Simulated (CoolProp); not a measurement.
The fluid at 298.15 K and 0.00504 MPa is throttled through a valve to 0.00284 MPa with no heat exchange. The same conditions are run with several fluids, on thermodynamics alone (safety and materials aside).

Model: reference Helmholtz-energy equation of state of each fluid (n-heptane: Span 2003; R1234yf: Lemmon 2022; R236FA: Pan 2012; dry air: Lemmon 2000; R1233zd(E): Akasaka 2022), in CoolProp. Blends and air are pseudo-pure fits.

```csv
fluid,temperature change (K),final density (kg/m³)
n-heptane,-0.2,0.115
R1234yf,-0.0,0.131
R236FA,-0.0,0.174
dry air,-0.0,0.0332
R1233zd(E),-0.1,0.150
```
